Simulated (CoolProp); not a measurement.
A single-stage vapour-compression cycle with CF3OCH3 (HFE-143m): evaporating at 255.15 K (dew point), condensing at 313.15 K (bubble point), superheat 5 K, subcooling 5 K, compressor efficiency 0.65, no pressure losses. Each further row changes one setting.

The numbers come from the reference Helmholtz-energy equation of state, Akasaka 2012 in CoolProp.

```csv
case,cooling COP,pressure ratio,discharge temperature (K),refrigerating effect (kJ/kg),volumetric capacity (kJ/m³)
as stated,…,6.77,340.1,140,877
evaporating temperature 260.15 K,2.53,5.53,…,143,1090
condensing temperature 308.15 K,2.51,5.93,…,147,924
subcooling 10 K,2.33,6.77,340.1,147,924
superheat 15 K,2.24,6.77,351.0,…,892
compressor efficiency 0.55,1.87,6.77,350.3,140,877
```

Task: Complete the blanks.

Result: 
- as stated, cooling COP: 2.21
- evaporating temperature 260.15 K, discharge temperature (K): 337.3
- condensing temperature 308.15 K, discharge temperature (K): 334.2
- superheat 15 K, refrigerating effect (kJ/kg): 149
